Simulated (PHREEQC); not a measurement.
Part of a PHREEQC output (ion-association model, wateq4f.dat) (species under 1e-09 mol/kgw left out):

```
Initial solution 1.

-----------------------------Solution composition------------------------------

	Elements           Molality       Moles

	Al                1.000e-01   1.000e-01
	Cl                9.600e-05   9.600e-05
	Cs                7.700e-05   7.700e-05
	F                 7.700e-05   7.700e-05
	Na                1.001e-01   1.001e-01

----------------------------Description of solution----------------------------

                                       pH  =   9.247      Charge balance
                                       pe  =   4.000
                        Activity of water  =   0.997
                 Ionic strength (mol/kgw)  =   1.002e-01
                       Mass of water (kg)  =   1.000e+00
                 Total alkalinity (eq/kg)  =   4.000e-01
                       Temperature (°C)  =  25.00
                  Electrical balance (eq)  =   2.390e-10
 Percent error, 100*(Cat-|An|)/(Cat+|An|)  =   0.00
                               Iterations  =  13
                                  Total H  = 1.114124e+02
                                  Total O  = 5.590622e+01

----------------------------Distribution of species----------------------------

                                               Log       Log       Log    mole V
   Species          Molality    Activity  Molality  Activity     Gamma  cm³/mol

   OH-             2.312e-05   1.760e-05    -4.636    -4.754    -0.118     (0)
   H2O             5.551e+01   9.966e-01     1.744    -0.001     0.000     18.07
Al            1.000e-01
   Al(OH)4-        9.998e-02   7.761e-02    -1.000    -1.110    -0.110     (0)
   Al(OH)3         2.289e-05   2.342e-05    -4.640    -4.630     0.010     (0)
   Al(OH)2+        1.147e-07   9.040e-08    -6.940    -7.044    -0.103     (0)
Cl            9.600e-05
   Cl-             9.600e-05   7.335e-05    -4.018    -4.135    -0.117     (0)
Cs            7.700e-05
   Cs+             7.700e-05   6.015e-05    -4.114    -4.221    -0.107     (0)
F             7.700e-05
   F-              7.450e-05   5.673e-05    -4.128    -4.246    -0.118     (0)
   NaF             2.499e-06   2.557e-06    -5.602    -5.592     0.010     (0)
Na            1.001e-01
   Na+             1.001e-01   7.833e-02    -1.000    -1.106    -0.106     (0)
   NaF             2.499e-06   2.557e-06    -5.602    -5.592     0.010     (0)

------------------------------Saturation indices-------------------------------

  Phase               SI** log IAP   log K(298 K,   1 atm)

  Al(OH)3(a)        1.51     12.31   10.80  Al(OH)3
  Boehmite          3.73     12.31    8.58  AlOOH
  Diaspore          5.43     12.31    6.88  AlOOH
  Gibbsite          4.20     12.31    8.11  Al(OH)3
  H2(g)           -26.49    -29.64   -3.15  H2
  H2O(g)           -1.51     -0.00    1.51  H2O
  Halite           -6.82     -5.24    1.58  NaCl
  O2(g)           -30.20    -33.10   -2.89  O2

**For a gas, SI = log10(fugacity). Fugacity = pressure * phi / 1 atm.
  For ideal gases, phi = 1.
```

**Question.** What share of the F does its main species hold, and what mean charge does dissolved F carry?

**Answer.** F- holds 97 % of the F; over all its species the charge per F is -0.97.

No solid was allowed to form. Saturation is exceeded, for instance for Al(OH)3(a), Boehmite (slow to form); the values hold only as long as no solid forms. Fluoro complexes past AlF4- and FeF3 are missing from the database. Rows of some solids may be left out of the saturation table. The pe isn't typed and stays at its default of 4, so the indices of metals, sulfur and redox gases mean little.
